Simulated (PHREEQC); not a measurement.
A solution holds 0.0012 mol/kgw HCl, 0.011 mol/kgw FeSO4 and 0.013 mol/kgw Na2SO4, at 25 °C. Closed to the air; pH follows from the charge balance.

The numbers come from PHREEQC with the ion-association model, wateq4f.dat.

Q: Give the saturation index SI = log(IAP/K) of Melanterite (FeSO4:7H2O), Mirabilite (Na2SO4:10H2O), before anything precipitates. Which could form?

A: Melanterite -2.41; Mirabilite -4.38. All of them are undersaturated. (pH 3.26.)

A positive SI says that a solid can form, not how fast.
